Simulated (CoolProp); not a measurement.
Vapour-liquid equilibrium of R134a (1) + CF3OCH3 (HFE-143m) (2) at 0.95 MPa; x and y are mole fractions of (1).

Computed with CoolProp (multi-fluid Helmholtz-energy mixture model, Tillner-Roth 1994 and Akasaka 2012; pair parameters Bell 2016).

```
x     bubble temperature, mixture model (K)  bubble temperature, Raoult's law (K)  y, mixture model  y, Raoult's law
----  -------------------------------------  ------------------------------------  ----------------  ---------------
0.05                                  316.0                                 316.2             0.058            0.058
0.2                                   314.8                                 315.2             0.224            0.226
0.35                                  313.8                                 314.3             0.380            0.386
0.5                                   312.9                                 313.4             0.529            0.539
0.65                                  312.1                                 312.5             0.673            0.684
0.8                                   311.4                                 311.7             0.814            0.824
0.95                                  310.8                                 310.9             0.954            0.957
```

The largest gap from Raoult's law is -0.5 K in bubble temperature, at x = 0.5. No azeotrope shows between x = 0.05 and 0.95.

Pair parameters are fitted to limited data, so mixtures are less certain than the pure fluids.
